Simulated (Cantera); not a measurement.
Input: 1 mol SiO₂, a varied amount of C, 0.022 mol CO, 0.42 mol CH₄, held at 880 Pa.

These are equilibrium values from Cantera (NASA tables, ideal gas, pure condensed phases), not measurements of a reactor. Candidate condensed phases: C, C₆H₆, C₇H₈, C₈H₁₈, H₂O, Si, SiC, SiO₂; 123 gas species. Mutual solubility and eutectic melting of coexisting phases are not modelled. The tables hold silica as quartz up to 1696 K and as liquid above; real silica turns to tridymite and cristobalite and melts near 1996 K. Rates play no part.

Question: What condenses at these points (T in °C, n(C) in mol): (2202, 0.91); (1002, 1.1); (902, 0.79); (1702, 1.4); (1002, 0.79); (1202, 1.4); (1802, 1.1)?

Answer: 
```
T (°C)  n(C) in mol  condensed phases  Si condensed (%)
------  -----------  ----------------  ----------------
2202           0.91          gas only               0.0
1002            1.1    C + SiC + SiO₂             100.0
902            0.79          C + SiO₂             100.0
1702            1.4               SiC              40.8
1002           0.79    C + SiC + SiO₂             100.0
1202            1.4        SiC + SiO₂              99.1
1802            1.1               SiC              25.0
```
